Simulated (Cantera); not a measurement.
A perfectly stirred reactor is fed with CH4 : CO2 : H2 = 1 : 3.4 : 0.11 (molar parts), at 0.987 atm; it is held at 1700 K, and followed from long to short residence time.

Cantera simulation using GRI-Mech 3.0 (53 species, 325 reactions); the numbers are that mechanism's predictions, not measurements.

x: mole fraction; the columns are a selection and need not sum to one.

```json
[
 {"τ (s)": "27", "x CH4": "0.00170", "x CO2": "0.189", "x H2": "0.138", "x CH2CO": "6.83e-7", "x HCO": "2.06e-8", "x H2O2": "2.58e-12"},
 {"τ (s)": "5.3", "x CH4": "(withheld)", "x CO2": "0.200", "x H2": "0.130", "x CH2CO": "(withheld)", "x HCO": "2.02e-8", "x H2O2": "2.78e-12"},
 {"τ (s)": "1.0", "x CH4": "0.0125", "x CO2": "0.239", "x H2": "0.108", "x CH2CO": "1.89e-5", "x HCO": "1.89e-8", "x H2O2": "3.53e-12"},
 {"τ (s)": "0.20", "x CH4": "0.0258", "x CO2": "0.324", "x H2": "0.0781", "x CH2CO": "5.41e-5", "x HCO": "1.92e-8", "x H2O2": "4.54e-12"},
 {"τ (s)": "0.039", "x CH4": "0.0616", "x CO2": "0.469", "x H2": "0.0652", "x CH2CO": "6.27e-5", "x HCO": "2.47e-8", "x H2O2": "2.91e-12"},
 {"τ (s)": "0.0075", "x CH4": "(withheld)", "x CO2": "(withheld)", "x H2": "0.0697", "x CH2CO": "(withheld)", "x HCO": "3.20e-8", "x H2O2": "<1e-12"},
 {"τ (s)": "0.0015", "x CH4": "0.195", "x CO2": "0.732", "x H2": "0.0444", "x CH2CO": "1.57e-6", "x HCO": "3.40e-8", "x H2O2": "<1e-12"}
]
```

What belongs in the gaps?


- 5.3, x CH4: 0.00519
- 5.3, x CH2CO: 3.97e-6
- 0.0075, x CH4: 0.137
- 0.0075, x CO2: 0.646
- 0.0075, x CH2CO: 1.70e-5
